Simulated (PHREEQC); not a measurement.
PHREEQC input (ion-association model, wateq4f.dat):

```
SOLUTION 1
  temp 25
  units mol/kgw
  pH 7 charge
  S(-2) 0.165
  Na 0.17082
  Cl 0.00042
  As(3) 0.0054
END
```

Output (species under 1e-08 mol/kgw left out):

```
Initial solution 1.

-----------------------------Solution composition------------------------------

	Elements           Molality       Moles

	As(3)             5.400e-03   5.400e-03
	Cl                4.200e-04   4.200e-04
	Na                1.708e-01   1.708e-01
	S(-2)             1.650e-01   1.650e-01

----------------------------Description of solution----------------------------

                                       pH  =  11.294      Charge balance
                                       pe  =   4.000
                        Activity of water  =   0.994
                 Ionic strength (mol/kgw)  =   1.789e-01
                       Mass of water (kg)  =   1.000e+00
                 Total alkalinity (eq/kg)  =   1.704e-01
                       Temperature (°C)  =  25.00
                  Electrical balance (eq)  =  -1.521e-10
 Percent error, 100*(Cat-|An|)/(Cat+|An|)  =  -0.00
                               Iterations  =  11
                                  Total H  = 1.111722e+02
                                  Total O  = 5.551438e+01

----------------------------Distribution of species----------------------------

                                               Log       Log       Log    mole V
   Species          Molality    Activity  Molality  Activity     Gamma  cm³/mol

   OH-             2.739e-03   1.961e-03    -2.562    -2.708    -0.145     (0)
   H2O             5.551e+01   9.943e-01     1.744    -0.002     0.000     18.07
As(3)         5.400e-03
   AsS(OH)(HS)-    5.388e-03   4.019e-03    -2.269    -2.396    -0.127     (0)
   H2AsO3-         1.216e-05   9.132e-06    -4.915    -5.039    -0.124     (0)
   H3AsO3          6.284e-08   6.548e-08    -7.202    -7.184     0.018     (0)
   HAsO3-2         1.127e-08   3.589e-09    -7.948    -8.445    -0.497     (0)
Cl            4.200e-04
   Cl-             4.200e-04   3.026e-04    -3.377    -3.519    -0.142     (0)
Na            1.708e-01
   Na+             1.708e-01   1.280e-01    -0.767    -0.893    -0.125     (0)
S(-2)         1.650e-01
   HS-             1.462e-01   1.047e-01    -0.835    -0.980    -0.145     (0)
   S-2             8.041e-03   2.490e-03    -2.095    -2.604    -0.509     (0)
   AsS(OH)(HS)-    5.388e-03   4.019e-03    -2.269    -2.396    -0.127     (0)
   H2S             4.458e-06   4.645e-06    -5.351    -5.333     0.018     (0)

------------------------------Saturation indices-------------------------------

  Phase               SI** log IAP   log K(298 K,   1 atm)

  Arsenolite      -12.98    -14.36   -1.38  As2O3
  As2S3(am)        -6.28    -51.18  -44.90  As2S3
  As_native       -40.53    -53.06  -12.53  As
  Claudetite      -13.02    -14.36   -1.34  As2O3
  H2(g)           -30.59    -33.74   -3.15  H2
  H2O(g)           -1.51     -0.00    1.51  H2O
  H2S(g)           -4.34     -5.33   -1.00  H2S
  Halite           -5.99     -4.41    1.58  NaCl
  O2(g)           -22.01    -24.91   -2.89  O2
  Orpiment         -4.88    -51.18  -46.30  As2S3
  Realgar         -14.80    -34.75  -19.94  AsS
  Sulfur           20.42      5.40  -15.03  S

**For a gas, SI = log10(fugacity). Fugacity = pressure * phi / 1 atm.
  For ideal gases, phi = 1.
```

This is a speciation only: nothing precipitates in the calculation. Species that the database lacks are ignored. The polysulfide entries of wateq4f.dat were taken out for this run. Rows of some solids may be left out of the saturation table. The pe isn't typed and stays at its default of 4, so the indices of metals, sulfur and redox gases mean little.
